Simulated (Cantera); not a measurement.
# Adiabatic ignition

An adiabatic, constant-volume homogeneous reactor starts with 10.1 % C2H4, 18.9 % O2, 71.0 % N2, at 1675 K and 1100000 Pa.

Detailed kinetics in Cantera: GRI-Mech 3.0 (53 species, 325 reactions). GRI-Mech 3.0 was tuned for natural gas; its chemistry of ethylene as a main component is partial and can be far from experiment. Above 3000 K some thermodynamic fits are extrapolated.

| t (s) | T (K) | P (bar) | x C2H4 | x O2 | x HO2 | x C2H2 | x HCO | x C2H6 |
|---|---|---|---|---|---|---|---|---|
| 5.00e-6 | 3385 | 25.4 | <1e-12 | 0.00224 | 5.82e-6 | 1.15e-12 | 4.36e-6 | <1e-12 |
| 1.13e-5 | 3376 | 25.3 | <1e-12 | 0.00204 | 5.33e-6 | 1.22e-12 | 4.33e-6 | <1e-12 |
| 2.55e-5 | 3371 | 25.3 | <1e-12 | 0.00195 | 5.12e-6 | 1.25e-12 | 4.32e-6 | <1e-12 |
| 5.77e-5 | 3370 | 25.3 | <1e-12 | 0.00194 | 5.10e-6 | 1.25e-12 | 4.32e-6 | <1e-12 |
| 0.000130 | 3370 | 25.3 | <1e-12 | 0.00194 | 5.10e-6 | 1.25e-12 | 4.32e-6 | <1e-12 |
| 0.000294 | 3370 | 25.3 | <1e-12 | 0.00194 | 5.10e-6 | 1.25e-12 | 4.32e-6 | <1e-12 |
| 0.000665 | 3370 | 25.3 | <1e-12 | 0.00194 | 5.10e-6 | 1.25e-12 | 4.32e-6 | <1e-12 |
| 0.00150 | 3370 | 25.3 | <1e-12 | 0.00194 | 5.10e-6 | 1.25e-12 | 4.32e-6 | <1e-12 |
| 0.00340 | 3370 | 25.3 | <1e-12 | 0.00194 | 5.10e-6 | 1.25e-12 | 4.32e-6 | <1e-12 |
| 0.00767 | 3370 | 25.3 | <1e-12 | 0.00194 | 5.10e-6 | 1.25e-12 | 4.32e-6 | <1e-12 |
| 0.0173 | 3370 | 25.3 | <1e-12 | 0.00194 | 5.10e-6 | 1.25e-12 | 4.32e-6 | <1e-12 |
| 0.0392 | 3370 | 25.3 | <1e-12 | 0.00194 | 5.10e-6 | 1.25e-12 | 4.32e-6 | <1e-12 |
| 0.0885 | 3370 | 25.3 | <1e-12 | 0.00194 | 5.10e-6 | 1.25e-12 | 4.32e-6 | <1e-12 |
| 0.200 | 3370 | 25.3 | <1e-12 | 0.00194 | 5.10e-6 | 1.25e-12 | 4.32e-6 | <1e-12 |
x: mole fraction; the columns are a selection and need not sum to one.

- time of steepest temperature rise: 1.86 µs
- temperature at 0.200 s: 3370 K
- equilibrium temperature: 3370 K
- x(C2H4) at 0.200 s: <1e-12 (gas-phase equilibrium <1e-12)
- x(O2) at 0.200 s: 0.00194 (gas-phase equilibrium 0.00194)
- x(HO2) at 0.200 s: 5.10e-6 (gas-phase equilibrium 5.10e-6)
